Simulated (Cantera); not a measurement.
A closed system holds: 1 mol SiC, 0.35 mol CO₂, 19 mol N₂.

Points: T (K) = 1200, 1250, 1300, 1350, 1400, 1450, 1500, 1550, 1600, 1650, 1700; P (Pa) = 0.1, 0.6, 3.6, 22, 130, 770, 4600, 28000, 170000, 1e+06.

Cantera's Mixture.equilibrate('TP', solver="vcs", rtol=1e-11, max_steps=5000) on the NASA tables stopped like this:

```
ERROR: FAILURE its = 5001!

*******************************************************************************
CanteraError thrown by MultiPhase::equilibrate:
VCS solver failed. Return code: -1
*******************************************************************************
```

Question: What got this run through?

Answer: One answer among several that fit: The failure is numerical, not chemical. The same input converged with solver="gibbs", rtol=1e-10, max_steps=50000, and the result passed a check of the equilibrium conditions:
```
   1200        0.1  SiC(b) + Si2N2O(s)
   1250        0.1  SiC(b) + Si2N2O(s)
   1300        0.1  SiC(b)
   1350        0.1  SiC(b)
   1400        0.1  SiC(b)
   1450        0.1  SiC(b)
   1500        0.1  SiC(b)
   1550        0.1  SiC(b)
   1600        0.1  SiC(b)
   1650        0.1  SiC(b)
   1700        0.1  SiC(b)
   1200        0.6  SiC(b) + Si2N2O(s)
   1250        0.6  SiC(b) + Si2N2O(s)
   1300        0.6  SiC(b) + Si2N2O(s)
   1350        0.6  SiC(b)
   1400        0.6  SiC(b)
   1450        0.6  SiC(b)
   1500        0.6  SiC(b)
   1550        0.6  SiC(b)
   1600        0.6  SiC(b)
   1650        0.6  SiC(b)
   1700        0.6  SiC(b)
   1200        3.6  C(gr) + Si2N2O(s)
   1250        3.6  SiC(b) + Si2N2O(s)
   1300        3.6  SiC(b) + Si2N2O(s)
   1350        3.6  SiC(b) + Si2N2O(s)
   1400        3.6  SiC(b) + Si2N2O(s)
   1450        3.6  SiC(b)
   1500        3.6  SiC(b)
   1550        3.6  SiC(b)
   1600        3.6  SiC(b)
   1650        3.6  SiC(b)
   1700        3.6  SiC(b)
   1200         22  C(gr) + Si2N2O(s)
   1250         22  C(gr) + Si2N2O(s)
   1300         22  C(gr) + SiC(b) + Si2N2O(s)
   1350         22  SiC(b) + Si2N2O(s)
   1400         22  SiC(b) + Si2N2O(s)
   1450         22  SiC(b) + Si2N2O(s)
   1500         22  SiC(b)
   1550         22  SiC(b)
   1600         22  SiC(b)
   1650         22  SiC(b)
   1700         22  SiC(b)
   1200        130  C(gr) + Si2N2O(s)
   1250        130  C(gr) + Si2N2O(s)
   1300        130  C(gr) + Si2N2O(s)
   1350        130  C(gr) + Si2N2O(s)
   1400        130  SiC(b) + Si2N2O(s)
   1450        130  SiC(b) + Si2N2O(s)
   1500        130  SiC(b) + Si2N2O(s)
   1550        130  SiC(b) + Si2N2O(s)
   1600        130  SiC(b)
   1650        130  SiC(b)
   1700        130  SiC(b)
   1200        770  C(gr) + Si2N2O(s)
   1250        770  C(gr) + Si2N2O(s)
   1300        770  C(gr) + Si2N2O(s)
   1350        770  C(gr) + Si2N2O(s)
   1400        770  C(gr) + Si2N2O(s)
   1450        770  C(gr) + Si2N2O(s)
   1500        770  SiC(b) + Si2N2O(s)
   1550        770  SiC(b) + Si2N2O(s)
   1600        770  SiC(b) + Si2N2O(s)
   1650        770  SiC(b) + Si2N2O(s)
   1700        770  SiC(b)
   1200       4600  C(gr) + Si2N2O(s)
   1250       4600  C(gr) + Si2N2O(s)
   1300       4600  C(gr) + Si2N2O(s)
   1350       4600  C(gr) + Si2N2O(s)
   1400       4600  C(gr) + Si2N2O(s)
   1450       4600  C(gr) + Si2N2O(s)
   1500       4600  C(gr) + Si2N2O(s)
   1550       4600  C(gr) + Si2N2O(s)
   1600       4600  SiC(b) + Si2N2O(s)
   1650       4600  SiC(b) + Si2N2O(s)
   1700       4600  SiC(b) + Si2N2O(s)
   1200    2.8e+04  C(gr) + Si2N2O(s)
   1250    2.8e+04  C(gr) + Si2N2O(s)
   1300    2.8e+04  C(gr) + Si2N2O(s)
   1350    2.8e+04  C(gr) + Si2N2O(s)
   1400    2.8e+04  C(gr) + Si2N2O(s)
   1450    2.8e+04  C(gr) + Si2N2O(s)
   1500    2.8e+04  C(gr) + Si2N2O(s)
   1550    2.8e+04  C(gr) + Si2N2O(s)
   1600    2.8e+04  C(gr) + Si2N2O(s)
   1650    2.8e+04  C(gr) + Si2N2O(s)
   1700    2.8e+04  C(gr) + SiC(b) + Si2N2O(s)
   1200    1.7e+05  C(gr) + SiO2(hqz) + Si2N2O(s)
   1250    1.7e+05  C(gr) + Si2N2O(s)
   1300    1.7e+05  C(gr) + Si2N2O(s)
   1350    1.7e+05  C(gr) + Si2N2O(s)
   1400    1.7e+05  C(gr) + Si2N2O(s)
   1450    1.7e+05  C(gr) + Si2N2O(s)
   1500    1.7e+05  C(gr) + Si2N2O(s)
   1550    1.7e+05  C(gr) + Si2N2O(s)
   1600    1.7e+05  C(gr) + Si2N2O(s)
   1650    1.7e+05  C(gr) + Si2N2O(s)
   1700    1.7e+05  C(gr) + Si2N2O(s)
   1200      1e+06  C(gr) + SiO2(hqz) + Si2N2O(s)
   1250      1e+06  C(gr) + SiO2(hqz) + Si2N2O(s)
   1300      1e+06  C(gr) + Si2N2O(s)
   1350      1e+06  C(gr) + Si2N2O(s)
   1400      1e+06  C(gr) + Si2N2O(s)
   1450      1e+06  C(gr) + Si2N2O(s)
   1500      1e+06  C(gr) + Si2N2O(s)
   1550      1e+06  C(gr) + Si2N2O(s)
   1600      1e+06  C(gr) + Si2N2O(s)
   1650      1e+06  C(gr) + Si2N2O(s)
   1700      1e+06  C(gr) + Si2N2O(s)
```

The gas is ideal and each condensed phase is pure. N2 is the only nitrogen source here; it is nearly inert below about 1500 K, so the nitride shown seldom forms there in practice. Mutual solubility and eutectic melting of coexisting phases are not modelled. The tables hold silica as quartz up to 1696 K and as liquid above; real silica turns to tridymite and cristobalite and melts near 1996 K.
